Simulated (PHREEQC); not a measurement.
NaOH is added in steps, without added water, to 1 kg of water holding 38 mmol/kgw HBr and 12 mmol/kgw FeCl3, at 25 °C. O2 is buffered at 0.21 atm. CO2 from the air is kept out. Only these solids could form: Goethite, Halite.

Base run: PHREEQC, ion-association model, wateq4f.dat. Each further column changes one thing. The table gives Fe in solution (mol/kgw).

```json
[
 {"NaOH added (mol)": "0", "base": "0.000173", "Davies equation for every ion": "0.000205", "Debye-Hückel limiting law": "0.000321", "metal-ligand complexes left out": "0.000122", "database phreeqc.dat": "0.000173"},
 {"NaOH added (mol)": "0.00615", "base": "0.000134", "Davies equation for every ion": "0.000159", "Debye-Hückel limiting law": "0.000249", "metal-ligand complexes left out": "9.49e-5", "database phreeqc.dat": "0.000134"},
 {"NaOH added (mol)": "0.0123", "base": "0.000102", "Davies equation for every ion": "0.000120", "Debye-Hückel limiting law": "0.000188", "metal-ligand complexes left out": "7.19e-5", "database phreeqc.dat": "0.000102"},
 {"NaOH added (mol)": "0.01845", "base": "7.47e-5", "Davies equation for every ion": "8.84e-5", "Debye-Hückel limiting law": "0.000138", "metal-ligand complexes left out": "5.29e-5", "database phreeqc.dat": "7.48e-5"},
 {"NaOH added (mol)": "0.0246", "base": "5.29e-5", "Davies equation for every ion": "6.26e-5", "Debye-Hückel limiting law": "9.77e-5", "metal-ligand complexes left out": "3.75e-5", "database phreeqc.dat": "5.30e-5"},
 {"NaOH added (mol)": "0.03075", "base": "3.58e-5", "Davies equation for every ion": "4.23e-5", "Debye-Hückel limiting law": "6.60e-5", "metal-ligand complexes left out": "2.55e-5", "database phreeqc.dat": "3.59e-5"},
 {"NaOH added (mol)": "0.0369", "base": "2.29e-5", "Davies equation for every ion": "2.70e-5", "Debye-Hückel limiting law": "4.20e-5", "metal-ligand complexes left out": "1.63e-5", "database phreeqc.dat": "2.29e-5"},
 {"NaOH added (mol)": "0.0451", "base": "1.10e-5", "Davies equation for every ion": "1.30e-5", "Debye-Hückel limiting law": "2.01e-5", "metal-ligand complexes left out": "7.92e-6", "database phreeqc.dat": "1.10e-5"},
 {"NaOH added (mol)": "0.05125", "base": "5.51e-6", "Davies equation for every ion": "6.44e-6", "Debye-Hückel limiting law": "9.98e-6", "metal-ligand complexes left out": "3.99e-6", "database phreeqc.dat": "5.51e-6"},
 {"NaOH added (mol)": "0.0574", "base": "2.22e-6", "Davies equation for every ion": "2.58e-6", "Debye-Hückel limiting law": "3.97e-6", "metal-ligand complexes left out": "1.63e-6", "database phreeqc.dat": "2.23e-6"},
 {"NaOH added (mol)": "0.06355", "base": "6.01e-7", "Davies equation for every ion": "6.87e-7", "Debye-Hückel limiting law": "1.04e-6", "metal-ligand complexes left out": "4.53e-7", "database phreeqc.dat": "6.01e-7"},
 {"NaOH added (mol)": "0.0697", "base": "5.46e-8", "Davies equation for every ion": "5.96e-8", "Debye-Hückel limiting law": "8.67e-8", "metal-ligand complexes left out": "4.43e-8", "database phreeqc.dat": "5.46e-8"},
 {"NaOH added (mol)": "0.07585", "base": "4.52e-12", "Davies equation for every ion": "4.65e-12", "Debye-Hückel limiting law": "4.65e-12", "metal-ligand complexes left out": "4.52e-12", "database phreeqc.dat": "4.47e-12"},
 {"NaOH added (mol)": "0.082", "base": "1.94e-11", "Davies equation for every ion": "2.00e-11", "Debye-Hückel limiting law": "2.00e-11", "metal-ligand complexes left out": "1.94e-11", "database phreeqc.dat": "1.92e-11"}
]
```

 phreeqc.dat and wateq4f.dat share most of their constants, so their agreement is no independent check.
